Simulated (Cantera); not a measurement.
# Equilibrium for carbon deposition, reforming and gasification: CO + NH₃ + H₂

Charge: 1 mol CO, 0.012 mol NH₃, a varied amount of H₂, equilibrated at 1.00 bar.

Method: chemical equilibrium by Gibbs-energy minimisation in Cantera with the NASA 1993 tables (ideal gas, pure condensed phases). Candidate condensed phases: C, C₆H₆, C₇H₈, C₈H₁₈, H₂O; 136 gas species. Kinetics and transport are ignored.

Stable condensed phases:

```
T in K \ n(H₂) in mol
         0.88  1.1  1.4  1.8  2.3  2.9  3.7  4.7  5.9  7.5  9.5
   1125     A    A    A    A    A    B    B    B    B    B    B
   1100     A    A    A    A    A    A    B    B    B    B    B
   1075     A    A    A    A    A    A    B    B    B    B    B
   1050     A    A    A    A    A    A    A    B    B    B    B
   1025     A    A    A    A    A    A    A    B    B    B    B
   1000     A    A    A    A    A    A    A    B    B    B    B
    975     A    A    A    A    A    A    A    B    B    B    B
    950     A    A    A    A    A    A    A    B    B    B    B
    925     A    A    A    A    A    A    A    B    B    B    B
    900     A    A    A    A    A    A    A    B    B    B    B
```

A: C; B: gas only.
